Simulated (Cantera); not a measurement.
What does this Cantera script print?

```python
import numpy as np
import cantera as ct

gas_names = [...]  # 118 gases of nasa_gas.yaml made of C, Cl, F, H
cond_names = """
    C(gr) C6H6(L) C7H8(L) C8H18(L),n-octa
""".split()


# ... load() reads the species with a 1 bar reference pressure and builds the phases ...
atoms = {
    'CHF3': {'C': 1, 'H': 1, 'F': 3},
    'HCl': {'H': 1, 'CL': 1},
}
top_T = {'C(gr)': 4500}  # K; cautious upper limits of use, not melting points


# ... equilibrate(T, P, feed) seeds the gas with the atoms and calls Mixture.equilibrate('TP', solver="vcs", rtol=1e-11, max_steps=5000) ...
results = []
feed = {'CHF3': 1, 'HCl': 0.44}  # mol
T = 3348.15  # K
P = 100000  # Pa
mix = equilibrate(T, P, feed)
results.append((T, P, feed, dict(zip(mix.species_names, mix.species_moles))))
x = sorted(zip(gas.X, gas.species_names), reverse=True)
print(f"T = {T:g} K  P = {P:g} Pa  gas = {mix.phase_moles(0):.4g} mol")
print("   x: " + "  ".join(f"{s} {v:.3e}" for v, s in x if v > 1e-06))
print("   condensed (mol): " + ("  ".join(f"{mix.phase(i).name} {mix.phase_moles(i):.4g}"
      for i in range(1, mix.n_phases) if mix.phase_moles(i) > 1e-12) or "none"))
```

Output:

```
T = 3348.15 K  P = 100000 Pa  gas = 3.199 mol
   x: HF 4.429e-01  F 2.599e-01  CL 1.334e-01  CF2 8.728e-02  CF 5.709e-02  C3 8.545e-03  HCL 3.709e-03  H 3.156e-03  C 9.824e-04  C2 9.298e-04  CF3 7.450e-04  C5 4.021e-04  CLF 1.945e-04  C2H 1.295e-04  CF4 1.246e-04  C2F2 1.189e-04  C2HF 9.670e-05  C4 7.084e-05  CL2 6.661e-05  H2 5.862e-05  CCL 4.160e-05  C2HCL 1.808e-05  C2H2,acetylene 8.991e-06  C2CL2 6.876e-06  F2 5.086e-06  CH 2.022e-06  CHF3 1.620e-06  CCL2 1.379e-06  CCLF3 1.119e-06
   condensed (mol): C(gr) 0.4343
```

Cantera equilibrium calculation (NASA polynomials, part measured and part estimated; ideal gas, pure solids and liquids). The tables' values for CCl are old estimates; treat these amounts as uncertain.
